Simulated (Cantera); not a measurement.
## Fluorocarbon and chlorocarbon gases: C2F6 + F2 + H2

Feed: 1 mol C2F6, 0.68 mol F2, 1.8 mol H2, equilibrated at 2052 °C and 10.0 mbar.

Cantera equilibrium calculation (NASA polynomials, part measured and part estimated; ideal gas, pure solids and liquids). Candidate condensed phases: C, C6H6, C7H8, C8H18; 95 gas species. The feed counts by its element totals alone. Gases not in the tables: C2F6 and larger saturated fluorocarbons. Kinetics and transport are ignored.

```json
{
  "x(HF)": "0.606",
  "x(F)": "0.198",
  "x(CF2)": "0.166",
  "x(CF4)": "0.0222",
  "x(CF)": "0.00362",
  "x(CF3)": "0.00347",
  "x(H)": "4.74e-5",
  "x(C2F2)": "7.91e-6",
  "x(C3)": "2.64e-6",
  "n(C(graphite))": "0.839 mol",
  "gas_amount": "5.938 mol"
}
```
